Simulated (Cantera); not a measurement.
Input (Python, Cantera):

```python
import numpy as np
import cantera as ct

gas = ct.Solution("gri30.yaml")


def delay(T, t_max=10):
    gas.TPX = T, 160000, {'C2H4': 1, 'O2': 4.35, 'N2': 16.3}
    reactor = ct.IdealGasConstPressureReactor(gas, clone=False)
    net = ct.ReactorNet([reactor])
    net.rtol, net.atol = 1e-8, 1e-16
    while net.time < t_max:
        t_old, T_old = net.time, reactor.T
        net.step()
        if reactor.T > T + 400:  # ignition: a rise of 400 K
            return t_old + (T + 400 - T_old) / (reactor.T - T_old) * (net.time - t_old)
    return np.nan


taus = []
for T in [1125, 1200, 1275, 1350, 1425, 1500, 1575, 1650]:
    taus.append(delay(T))
    print(f"T0 = {T:6g} K   tau = {taus[-1]:.4e} s")
```

Result:

```
T0 =   1125 K   tau = 3.2037e-03 s
T0 =   1200 K   tau = 4.0940e-04 s
T0 =   1275 K   tau = 1.1036e-04 s
T0 =   1350 K   tau = 5.5546e-05 s
T0 =   1425 K   tau = 3.4763e-05 s
T0 =   1500 K   tau = 2.4144e-05 s
T0 =   1575 K   tau = 1.7836e-05 s
T0 =   1650 K   tau = 1.3731e-05 s
```

Computed with Cantera and GRI-Mech 3.0 (53 species, 325 reactions). GRI-Mech 3.0 was tuned for natural gas; its chemistry of ethylene as a main component is partial and can be far from experiment.
